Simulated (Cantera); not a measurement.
A perfectly stirred reactor is fed with C2H4 : O2 : N2 = 0.0034 : 0.0046 : 1 (molar parts), equivalence ratio 2.2, at 975 Torr; it is held at 1100 K, and followed from long to short residence time.

Detailed kinetics in Cantera: GRI-Mech 3.0 (53 species, 325 reactions). GRI-Mech 3.0 was tuned for natural gas; its chemistry of ethylene as a main component is partial and can be far from experiment.

Predict: x(C2H4) at τ = 8.00 s; x(O2) at τ = 8.00 s; x(O) at τ = 8.00 s; x(H2O) at τ = 8.00 s; x(C2H4) at τ = 52.0 ms; x(O2) at τ = 52.0 ms; x(O) at τ = 52.0 ms; x(H2O) at τ = 52.0 ms.


```
Item                      Result
----------------------  --------
x(C2H4) at τ = 8.00 s   0.000310
x(O2) at τ = 8.00 s     0.000247
x(O) at τ = 8.00 s       3.39e-9
x(H2O) at τ = 8.00 s     0.00250
x(C2H4) at τ = 52.0 ms   0.00149
x(O2) at τ = 52.0 ms     0.00211
x(O) at τ = 52.0 ms      9.79e-8
x(H2O) at τ = 52.0 ms    0.00158
```
